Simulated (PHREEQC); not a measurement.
TMAH is added in steps, without added water, to 1 kg of water holding 0.17 mol/kgw HF, 4.3e-05 mol/kgw (CH3)4NF and 0.00016 mol/kgw H2SiF6, at 25 °C. O2 is buffered at 0.21 atm. The system is closed to CO2. The run lets SiO2(a) precipitate or redissolve, and no other solid.

Base run: PHREEQC, ion-association model, phreeqc.dat. Each further column changes one thing. The table gives pH.

```json
[
 {"TMAH added (mol)": "0", "base": "1.89", "HF from 0.17 to 0.85 mol/kgw": "1.34", "temperature from 25 to 40 °C": "1.94", "no solid may form": "1.89"},
 {"TMAH added (mol)": "0.018", "base": "2.19", "HF from 0.17 to 0.85 mol/kgw": "1.42", "temperature from 25 to 40 °C": "2.27", "no solid may form": "2.19"},
 {"TMAH added (mol)": "0.027", "base": "2.33", "HF from 0.17 to 0.85 mol/kgw": "1.46", "temperature from 25 to 40 °C": "2.42", "no solid may form": "2.33"},
 {"TMAH added (mol)": "0.045", "base": "2.58", "HF from 0.17 to 0.85 mol/kgw": "1.54", "temperature from 25 to 40 °C": "2.68", "no solid may form": "2.58"},
 {"TMAH added (mol)": "0.054", "base": "2.69", "HF from 0.17 to 0.85 mol/kgw": "1.58", "temperature from 25 to 40 °C": "2.80", "no solid may form": "2.69"},
 {"TMAH added (mol)": "0.072", "base": "2.91", "HF from 0.17 to 0.85 mol/kgw": "1.65", "temperature from 25 to 40 °C": "3.02", "no solid may form": "2.91"},
 {"TMAH added (mol)": "0.081", "base": "3.02", "HF from 0.17 to 0.85 mol/kgw": "1.69", "temperature from 25 to 40 °C": "3.13", "no solid may form": "3.02"},
 {"TMAH added (mol)": "0.099", "base": "3.23", "HF from 0.17 to 0.85 mol/kgw": "1.77", "temperature from 25 to 40 °C": "3.35", "no solid may form": "3.23"},
 {"TMAH added (mol)": "0.108", "base": "3.35", "HF from 0.17 to 0.85 mol/kgw": "1.80", "temperature from 25 to 40 °C": "3.47", "no solid may form": "3.35"},
 {"TMAH added (mol)": "0.126", "base": "3.60", "HF from 0.17 to 0.85 mol/kgw": "1.88", "temperature from 25 to 40 °C": "3.72", "no solid may form": "3.60"},
 {"TMAH added (mol)": "0.135", "base": "3.75", "HF from 0.17 to 0.85 mol/kgw": "1.91", "temperature from 25 to 40 °C": "3.87", "no solid may form": "3.75"},
 {"TMAH added (mol)": "0.153", "base": "4.15", "HF from 0.17 to 0.85 mol/kgw": "1.98", "temperature from 25 to 40 °C": "4.28", "no solid may form": "4.15"},
 {"TMAH added (mol)": "0.162", "base": "4.51", "HF from 0.17 to 0.85 mol/kgw": "2.01", "temperature from 25 to 40 °C": "4.64", "no solid may form": "4.51"},
 {"TMAH added (mol)": "0.18", "base": "11.80", "HF from 0.17 to 0.85 mol/kgw": "2.08", "temperature from 25 to 40 °C": "11.33", "no solid may form": "11.80"}
]
```

(CH3)4N+ isn't in the database: it is added as a free cation with an ion size of 4 Å. SiF6-2 is the database's only silicon fluoride. Constants without temperature data keep their 25 °C values here.
